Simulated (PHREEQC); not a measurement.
PHREEQC input (ion-association model, phreeqc.dat):

```
SOLUTION 1
  temp 17
  units mol/kgw
  pH 7 charge
  Cl 0.00785
  S(6) 0.21
  Cu(2) 0.21
  Mg 0.0004
END
```

Output:

```
Initial solution 1.

-----------------------------Solution composition------------------------------

	Elements           Molality       Moles

	Cl                7.850e-03   7.850e-03
	Cu(2)             2.100e-01   2.100e-01
	Mg                4.000e-04   4.000e-04
	S(6)              2.100e-01   2.100e-01

----------------------------Description of solution----------------------------

                                       pH  =   2.729      Charge balance
                                       pe  =   4.000
    Specific Conductance (µS/cm,  17°C)  = 12963
                        Density (g/cm³)  =   1.03203
                               Volume (L)  =   1.00173
                        Activity of water  =   0.995
                 Ionic strength (mol/kgw)  =   4.087e-01
                       Mass of water (kg)  =   1.000e+00
                 Total alkalinity (eq/kg)  =  -7.050e-03
                       Temperature (°C)  =  17.00
                  Electrical balance (eq)  =  -2.776e-17
 Percent error, 100*(Cat-|An|)/(Cat+|An|)  =  -0.00
                               Iterations  =  14
                                  Total H  = 1.110195e+02
                                  Total O  = 5.634622e+01

----------------------------Distribution of species----------------------------

                                               Log       Log       Log    mole V
   Species          Molality    Activity  Molality  Activity     Gamma  cm³/mol

   H+              2.415e-03   1.868e-03    -2.617    -2.729    -0.112      0.00
   OH-             4.379e-12   2.855e-12   -11.359   -11.544    -0.186     -3.52
   H2O             5.551e+01   9.945e-01     1.744    -0.002     0.000     18.04
Cl            7.850e-03
   Cl-             7.479e-03   4.988e-03    -2.126    -2.302    -0.176     18.31
   CuCl+           3.699e-04   2.471e-04    -3.432    -3.607    -0.175      3.73
   CuCl2           5.513e-07   6.057e-07    -6.259    -6.218     0.041     20.57
   CuCl3-          1.387e-11   9.266e-12   -10.858   -11.033    -0.175     (0)
   CuCl4-2         8.151e-16   1.915e-16   -15.089   -15.718    -0.629     (0)
Cu(2)         2.100e-01
   CuSO4           1.072e-01   1.177e-01    -0.970    -0.929     0.041     11.97
   Cu+2            1.025e-01   2.753e-02    -0.989    -1.560    -0.571    -25.54
   CuCl+           3.699e-04   2.471e-04    -3.432    -3.607    -0.175      3.73
   CuCl2           5.513e-07   6.057e-07    -6.259    -6.218     0.041     20.57
   CuOH+           2.195e-07   1.466e-07    -6.659    -6.834    -0.175     (0)
   Cu2(OH)2+2      1.436e-08   4.159e-09    -7.843    -8.381    -0.538     (0)
   Cu(OH)2         1.485e-10   1.631e-10    -9.828    -9.787     0.041     (0)
   CuCl3-          1.387e-11   9.266e-12   -10.858   -11.033    -0.175     (0)
   CuCl4-2         8.151e-16   1.915e-16   -15.089   -15.718    -0.629     (0)
   Cu(OH)3-        7.136e-21   5.235e-21   -20.147   -20.281    -0.135     (0)
   Cu(OH)4-2       1.921e-30   5.562e-31   -29.716   -30.255    -0.538     (0)
H(0)          4.878e-17
   H2              2.439e-17   2.680e-17   -16.613   -16.572     0.041     28.62
Mg            4.000e-04
   MgSO4           2.152e-04   2.365e-04    -3.667    -3.626     0.041      5.50
   Mg+2            1.848e-04   5.623e-05    -3.733    -4.250    -0.517    -20.42
   MgOH+           7.084e-14   5.175e-14   -13.150   -13.286    -0.136     (0)
O(0)          0.000e+00
   O2              0.000e+00   0.000e+00   -61.935   -61.894     0.041     29.71
S(6)          2.100e-01
   CuSO4           1.072e-01   1.177e-01    -0.970    -0.929     0.041     11.97
   SO4-2           9.798e-02   2.217e-02    -1.009    -1.654    -0.645     15.41
   HSO4-           4.635e-03   3.400e-03    -2.334    -2.468    -0.135     40.16
   MgSO4           2.152e-04   2.365e-04    -3.667    -3.626     0.041      5.50

------------------------------Saturation indices-------------------------------

  Phase               SI** log IAP   log K(290 K,   1 atm)

  H2(g)           -13.49    -16.57   -3.08  H2
  H2O(g)           -1.72     -0.00    1.71  H2O
  O2(g)           -59.06    -61.89   -2.83  O2

**For a gas, SI = log10(fugacity). Fugacity = pressure * phi / 1 atm.
  For ideal gases, phi = 1.
```

This is a speciation only: nothing precipitates in the calculation. Rows of some solids may be left out of the saturation table. The pe isn't typed and stays at its default of 4, so the indices of metals, sulfur and redox gases mean little. Solids whose constants lack an enthalpy keep their 25 °C log K in the table.
